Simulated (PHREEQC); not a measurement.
PHREEQC input (ion-association model, phreeqc.dat):

```
SOLUTION 1
  temp 85
  units mol/kgw
  pH 7 charge
  Al 0.0018
  Na 0.0018
  C(4) 0.086
  K 0.172
END
```

Output (species under 1e-12 mol/kgw left out):

```
Initial solution 1.

-----------------------------Solution composition------------------------------

	Elements           Molality       Moles

	Al                1.800e-03   1.800e-03
	C(4)              8.600e-02   8.600e-02
	K                 1.720e-01   1.720e-01
	Na                1.800e-03   1.800e-03

----------------------------Description of solution----------------------------

                                       pH  =  10.426      Charge balance
                                       pe  =   4.000
    Specific Conductance (µS/cm,  85°C)  = 47178
                        Density (g/cm³)  =   0.97908
                               Volume (L)  =   1.03396
                        Activity of water  =   0.995
                 Ionic strength (mol/kgw)  =   2.440e-01
                       Mass of water (kg)  =   1.000e+00
                 Total alkalinity (eq/kg)  =   1.792e-01
                       Total CO2 (mol/kg)  =   8.600e-02
                       Temperature (°C)  =  85.00
                  Electrical balance (eq)  =  -1.577e-10
 Percent error, 100*(Cat-|An|)/(Cat+|An|)  =  -0.00
                               Iterations  =   9
                                  Total H  = 1.110453e+02
                                  Total O  = 5.578427e+01

----------------------------Distribution of species----------------------------

                                               Log       Log       Log    mole V
   Species          Molality    Activity  Molality  Activity     Gamma  cm³/mol

   OH-             1.286e-02   8.494e-03    -1.891    -2.071    -0.180     -3.86
   H+              4.878e-11   3.753e-11   -10.312   -10.426    -0.114      0.00
   H2O             5.551e+01   9.954e-01     1.744    -0.002     0.000     18.60
Al            1.800e-03
   Al(OH)4-        1.800e-03   1.237e-03    -2.745    -2.908    -0.163     (0)
   Al(OH)3         4.677e-09   4.947e-09    -8.330    -8.306     0.024     (0)
C(4)          8.600e-02
   CO3-2           7.169e-02   1.802e-02    -1.145    -1.744    -0.600     -7.63
   HCO3-           1.285e-02   9.101e-03    -1.891    -2.041    -0.150     26.52
   NaCO3-          1.450e-03   1.030e-03    -2.838    -2.987    -0.149      0.88
   NaHCO3          9.008e-07   9.529e-07    -6.045    -6.021     0.024      1.80
   CO2             7.380e-07   7.807e-07    -6.132    -6.108     0.024     37.74
K             1.720e-01
   K+              1.720e-01   1.146e-01    -0.764    -0.941    -0.176     10.49
Na            1.800e-03
   NaCO3-          1.450e-03   1.030e-03    -2.838    -2.987    -0.149      0.88
   Na+             3.486e-04   2.470e-04    -3.458    -3.607    -0.150      0.70
   NaHCO3          9.008e-07   9.529e-07    -6.045    -6.021     0.024      1.80
O(0)          2.797e-12
   O2              1.398e-12   1.479e-12   -11.854   -11.830     0.024     33.36

------------------------------Saturation indices-------------------------------

  Phase               SI** log IAP   log K(358 K,   1 atm)

  Al(OH)3(a)       -3.30      4.24    7.55  Al(OH)3
  CO2(g)           -4.19     -6.11   -1.92  CO2
  Gibbsite         -1.07      4.24    5.31  Al(OH)3
  H2(g)           -29.09    -32.22   -3.12  H2
  H2O(g)           -0.25     -0.00    0.25  H2O
  O2(g)            -8.72    -11.83   -3.11  O2

**For a gas, SI = log10(fugacity). Fugacity = pressure * phi / 1 atm.
  For ideal gases, phi = 1.
```

This is a speciation only: nothing precipitates in the calculation. Away from 25 °C the constants follow the database's enthalpies or fits; those with neither stay at their 25 °C values. Rows of some solids may be left out of the saturation table. The pe isn't typed and stays at its default of 4, so the indices of metals, sulfur and redox gases mean little. Solids whose constants lack an enthalpy keep their 25 °C log K in the table.
